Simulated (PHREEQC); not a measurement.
Part of a PHREEQC output (ion-association model, phreeqc.dat) (species under 1e-09 mol/kgw left out):

```
Initial solution 1.

-----------------------------Solution composition------------------------------

	Elements           Molality       Moles

	C(4)              2.319e-02   2.319e-02  Equilibrium with CO2(g)
	Cl                1.040e-02   1.040e-02
	Fe(3)             1.000e-03   1.000e-03
	Mg                3.700e-03   3.700e-03
	N(5)              6.500e-02   6.500e-02

----------------------------Description of solution----------------------------

                                       pH  =   1.267      Charge balance
                                       pe  =   4.000
    Specific Conductance (µS/cm,  40°C)  = 32722
                        Density (g/cm³)  =   0.99490
                               Volume (L)  =   1.01078
                        Activity of water  =   0.997
                 Ionic strength (mol/kgw)  =   8.148e-02
                       Mass of water (kg)  =   1.000e+00
                 Total alkalinity (eq/kg)  =  -6.700e-02
                       Total CO2 (mol/kg)  =   2.319e-02
                       Temperature (°C)  =  40.00
                  Electrical balance (eq)  =   6.252e-17
 Percent error, 100*(Cat-|An|)/(Cat+|An|)  =   0.00
                               Iterations  =  15
                                  Total H  = 1.110776e+02
                                  Total O  = 5.574770e+01

----------------------------Distribution of species----------------------------

                                               Log       Log       Log    mole V
   Species          Molality    Activity  Molality  Activity     Gamma  cm³/mol

   H+              6.510e-02   5.404e-02    -1.186    -1.267    -0.081      0.00
   H2O             5.551e+01   9.971e-01     1.744    -0.001     0.000     18.16
C(4)          2.319e-02
   CO2             2.316e-02   2.360e-02    -1.635    -1.627     0.008     35.16
   (CO2)2          1.580e-05   1.610e-05    -4.801    -4.793     0.008     70.32
   HCO3-           2.758e-07   2.195e-07    -6.559    -6.659    -0.099     25.89
   MgHCO3+         5.589e-09   4.353e-09    -8.253    -8.361    -0.109      5.96
Cl            1.040e-02
   Cl-             1.026e-02   7.964e-03    -1.989    -2.099    -0.110     18.55
   FeCl+2          1.370e-04   5.373e-05    -3.863    -4.270    -0.406     (0)
   FeCl2+          1.536e-06   1.215e-06    -5.814    -5.915    -0.102     (0)
Fe(3)         1.000e-03
   Fe+3            7.589e-04   1.420e-04    -3.120    -3.848    -0.728     (0)
   FeCl+2          1.370e-04   5.373e-05    -3.863    -4.270    -0.406     (0)
   FeOH+2          1.000e-04   3.923e-05    -4.000    -4.406    -0.406     (0)
   FeCl2+          1.536e-06   1.215e-06    -5.814    -5.915    -0.102     (0)
   Fe2(OH)2+4      1.042e-06   2.296e-08    -5.982    -7.639    -1.657     (0)
   Fe(OH)2+        5.175e-07   4.120e-07    -6.286    -6.385    -0.099     (0)
Mg            3.700e-03
   Mg+2            3.700e-03   1.551e-03    -2.432    -2.809    -0.378    -21.67
   MgHCO3+         5.589e-09   4.353e-09    -8.253    -8.361    -0.109      5.96
N(5)          6.500e-02
   NO3-            6.500e-02   4.970e-02    -1.187    -1.304    -0.117     30.90

------------------------------Saturation indices-------------------------------

  Phase               SI** log IAP   log K(313 K,   1 atm)

  CO2(g)           -0.00     -1.63   -1.63  CO2	 Pressure   1.0 atm, phi 0.995
  Fe(OH)3(a)       -4.94     -0.05    4.89  Fe(OH)3
  Goethite          1.46     -0.05   -1.51  FeOOH
  H2(g)           -10.62    -13.75   -3.13  H2
  H2O(g)           -1.14     -0.00    1.14  H2O
  Hematite          5.00     -0.10   -5.09  Fe2O3
  O2(g)           -57.30    -60.28   -2.98  O2

**For a gas, SI = log10(fugacity). Fugacity = pressure * phi / 1 atm.
  For ideal gases, phi = 1.
```

Task: What share of the Fe does its main species hold, and what mean charge does dissolved Fe carry?

Result: Fe+3 holds 76 % of the Fe; over all its species the charge per Fe is 2.76.

Precipitation was switched off in this run. Examples of supersaturated solids here: Hematite (slow to form), Goethite (slow to form). Others may be too. Away from 25 °C the constants follow the database's enthalpies or fits; those with neither stay at their 25 °C values. Rows of some solids may be left out of the saturation table. The pe isn't typed and stays at its default of 4, so the indices of metals, sulfur and redox gases mean little. Solids whose constants lack an enthalpy keep their 25 °C log K in the table.
